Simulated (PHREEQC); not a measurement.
Part of a PHREEQC output (ion-association model, wateq4f.dat) (species under 1e-09 mol/kgw left out):

```
Initial solution 1.

-----------------------------Solution composition------------------------------

	Elements           Molality       Moles

	Cl                2.300e-01   2.300e-01
	Mn(2)             1.000e-01   1.000e-01
	S(6)              1.000e-01   1.000e-01

----------------------------Description of solution----------------------------

                                       pH  =   0.909      Charge balance
                                       pe  =   4.000
                        Activity of water  =   0.990
                 Ionic strength (mol/kgw)  =   4.081e-01
                       Mass of water (kg)  =   1.000e+00
                 Total alkalinity (eq/kg)  =  -2.300e-01
                       Temperature (°C)  =  25.00
                  Electrical balance (eq)  =   5.158e-14
 Percent error, 100*(Cat-|An|)/(Cat+|An|)  =   0.00
                               Iterations  =  10
                                  Total H  = 1.112424e+02
                                  Total O  = 5.590622e+01

----------------------------Distribution of species----------------------------

                                               Log       Log       Log    mole V
   Species          Molality    Activity  Molality  Activity     Gamma  cm³/mol

   H+              1.600e-01   1.234e-01    -0.796    -0.909    -0.113      0.00
   H2O             5.551e+01   9.905e-01     1.744    -0.004     0.000     18.07
Cl            2.300e-01
   Cl-             2.131e-01   1.402e-01    -0.671    -0.853    -0.182     (0)
   MnCl+           1.562e-02   1.083e-02    -1.806    -1.965    -0.159     (0)
   MnCl2           6.033e-04   6.628e-04    -3.219    -3.179     0.041     (0)
   MnCl3-          3.691e-05   2.560e-05    -4.433    -4.592    -0.159     (0)
Mn(2)         1.000e-01
   Mn+2            7.157e-02   1.896e-02    -1.145    -1.722    -0.577     (0)
   MnCl+           1.562e-02   1.083e-02    -1.806    -1.965    -0.159     (0)
   MnSO4           1.218e-02   1.338e-02    -1.915    -1.874     0.041     (0)
   MnCl2           6.033e-04   6.628e-04    -3.219    -3.179     0.041     (0)
   MnCl3-          3.691e-05   2.560e-05    -4.433    -4.592    -0.159     (0)
S(6)          1.000e-01
   HSO4-           7.001e-02   4.760e-02    -1.155    -1.322    -0.168     (0)
   SO4-2           1.782e-02   3.967e-03    -1.749    -2.402    -0.652     (0)
   MnSO4           1.218e-02   1.338e-02    -1.915    -1.874     0.041     (0)

------------------------------Saturation indices-------------------------------

  Phase               SI** log IAP   log K(298 K,   1 atm)

  Birnessite      -33.70      9.90   43.60  MnO2
  H2(g)            -9.82    -12.97   -3.15  H2
  H2O(g)           -1.51     -0.00    1.51  H2O
  Hausmannite     -50.94     10.09   61.03  Mn3O4
  Manganite       -20.34      5.00   25.34  MnOOH
  MnCl2:4H2O       -6.16     -3.45    2.71  MnCl2:4H2O
  MnSO4            -6.79     -4.12    2.67  MnSO4
  Nsutite         -32.66      9.90   42.56  MnO2
  O2(g)           -63.56    -66.45   -2.89  O2
  Pyrochroite     -15.11      0.09   15.20  Mn(OH)2
  Pyrolusite      -31.48      9.90   41.38  MnO2

**For a gas, SI = log10(fugacity). Fugacity = pressure * phi / 1 atm.
  For ideal gases, phi = 1.
```

### Question
What share of the Cl does its main species hold, and what mean charge does dissolved Cl carry?

### Answer
Cl- holds 93 % of the Cl; over all its species the charge per Cl is -0.86.

No solid was allowed to form. Complexes and solids missing from the database can't appear. Rows of some solids may be left out of the saturation table. The pe isn't typed and stays at its default of 4, so the indices of metals, sulfur and redox gases mean little.
